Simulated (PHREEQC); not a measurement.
PHREEQC input (ion-association model, phreeqc.dat):

```
SOLUTION 1
  temp 20
  pressure 500
  units mmol/kgw
  pH 7 charge
  S(6) 2.44
  Cu(2) 0.34
  Cl 2.9
  K 2.9
END
```

Output (species under 1e-08 mol/kgw left out):

```
Initial solution 1.

-----------------------------Solution composition------------------------------

	Elements           Molality       Moles

	Cl                2.900e-03   2.900e-03
	Cu(2)             3.400e-04   3.400e-04
	K                 2.900e-03   2.900e-03
	S(6)              2.440e-03   2.440e-03

----------------------------Description of solution----------------------------

                                       pH  =   2.445      Charge balance
                                       pe  =   4.000
    Specific Conductance (µS/cm,  20°C)  = 1814
                        Density (g/cm³)  =   1.02062
                               Volume (L)  =   0.98027
                        Activity of water  =   1.000
                 Ionic strength (mol/kgw)  =   9.809e-03
                       Mass of water (kg)  =   1.000e+00
                 Total alkalinity (eq/kg)  =  -4.200e-03
                       Temperature (°C)  =  20.00
                           Pressure (atm)  = 500.00
                  Electrical balance (eq)  =   2.602e-17
 Percent error, 100*(Cat-|An|)/(Cat+|An|)  =   0.00
                               Iterations  =  10
                                  Total H  = 1.110166e+02
                                  Total O  = 5.551598e+01

----------------------------Distribution of species----------------------------

                                               Log       Log       Log    mole V
   Species          Molality    Activity  Molality  Activity     Gamma  cm³/mol

   H+              3.919e-03   3.592e-03    -2.407    -2.445    -0.038      0.00
   H2O             5.551e+01   9.998e-01     1.744    -0.000     0.000     17.66
Cl            2.900e-03
   Cl-             2.899e-03   2.622e-03    -2.538    -2.581    -0.044     18.31
   CuCl+           1.113e-06   1.007e-06    -5.954    -5.997    -0.043      2.08
Cu(2)         3.400e-04
   Cu+2            3.026e-04   2.075e-04    -3.519    -3.683    -0.164    -22.28
   CuSO4           3.624e-05   3.632e-05    -4.441    -4.440     0.001     12.42
   CuCl+           1.113e-06   1.007e-06    -5.954    -5.997    -0.043      2.08
K             2.900e-03
   K+              2.879e-03   2.603e-03    -2.541    -2.585    -0.044     10.38
   KSO4-           2.089e-05   1.898e-05    -4.680    -4.722    -0.042     33.29
S(6)          2.440e-03
   SO4-2           2.102e-03   1.425e-03    -2.677    -2.846    -0.169     11.91
   HSO4-           2.808e-04   2.543e-04    -3.552    -3.595    -0.043     39.12
   CuSO4           3.624e-05   3.632e-05    -4.441    -4.440     0.001     12.42
   KSO4-           2.089e-05   1.898e-05    -4.680    -4.722    -0.042     33.29

------------------------------Saturation indices-------------------------------

  Phase               SI** log IAP   log K(293 K, 500 atm)

  H2(g)           -12.93    -16.27   -3.34  H2
  H2O(g)           -1.47     -0.00    1.47  H2O
  O2(g)           -58.81    -61.93   -3.12  O2
  Sylvite          -6.12     -5.17    0.95  KCl

**For a gas, SI = log10(fugacity). Fugacity = pressure * phi / 1 atm.
  For ideal gases, phi = 1.
```

No solid was allowed to form. Under pressure, the constants of complexes without a molar volume in the database are unreliable. Rows of some solids may be left out of the saturation table. The pe isn't typed and stays at its default of 4, so the indices of metals, sulfur and redox gases mean little. Solids without a molar volume get a wrong pressure term in the table.
